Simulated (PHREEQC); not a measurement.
PHREEQC input (Pitzer model, pitzer.dat):

```
SOLUTION 1
  temp 35
  units mol/kgw
  pH 7 charge
  K 1.6
  S(6) 0.056
  Na 0.112
END
```

Output (species under 1e-08 mol/kgw left out):

```
Initial solution 1.

-----------------------------Solution composition------------------------------

	Elements           Molality       Moles

	K                 1.600e+00   1.600e+00
	Na                1.120e-01   1.120e-01
	S(6)              5.600e-02   5.600e-02

----------------------------Description of solution----------------------------

                                       pH  =  13.888      Charge balance
                                       pe  =   4.000
    Specific Conductance (µS/cm,  35°C)  = 300123
                        Density (g/cm³)  =   1.07298
                               Volume (L)  =   1.02306
                        Activity of water  =   0.939
                 Ionic strength (mol/kgw)  =   1.768e+00
                       Mass of water (kg)  =   1.000e+00
                 Total alkalinity (eq/kg)  =   1.600e+00
                       Temperature (°C)  =  35.00
                  Electrical balance (eq)  =   8.733e-12
 Percent error, 100*(Cat-|An|)/(Cat+|An|)  =   0.00
                               Iterations  =  17
                         Gamma iterations  =   4
                      Osmotic coefficient  =   1.03691
                         Density of water  =   0.99403
                                  Total H  = 1.126124e+02
                                  Total O  = 5.733022e+01

----------------------------Distribution of species----------------------------

                                                    MacInnes  MacInnes
                                MacInnes       Log       Log       Log    mole V
   Species          Molality    Activity  Molality  Activity     Gamma  cm³/mol

   OH-             1.600e+00   1.518e+00     0.204     0.181    -0.023     -0.57
   H2O             5.551e+01   9.390e-01     1.744    -0.027     0.000     18.12
K             1.600e+00
   K+              1.600e+00   1.031e+00     0.204     0.013    -0.191     10.45
Na            1.120e-01
   Na+             1.120e-01   5.945e-02    -0.951    -1.226    -0.275      0.38
S(6)          5.600e-02
   SO4-2           5.600e-02   2.805e-03    -1.252    -2.552    -1.300     21.52

------------------------------Saturation indices-------------------------------

  Phase               SI** log IAP   log K(308 K,   1 atm)

  Arcanite         -0.76     -2.53   -1.76  K2SO4
  Glaserite        -2.63     -6.29   -3.66  NaK3(SO4)2
  H2O(g)           -1.28     -0.03    1.26  H2O
  Mirabilite       -4.44     -5.28   -0.84  Na2SO4:10H2O
  Misenite        -90.28   -101.09  -10.81  K8H6(SO4)7
  Thenardite       -4.66     -5.00   -0.35  Na2SO4

**For a gas, SI = log10(fugacity). Fugacity = pressure * phi / 1 atm.
  For ideal gases, phi = 1.
```

No solid was allowed to form. In brines, pH and single-ion activities rest on the MacInnes convention. Rows of some solids may be left out of the saturation table. The pe isn't typed and stays at its default of 4, so the indices of metals, sulfur and redox gases mean little. Solids whose constants lack an enthalpy keep their 25 °C log K in the table.
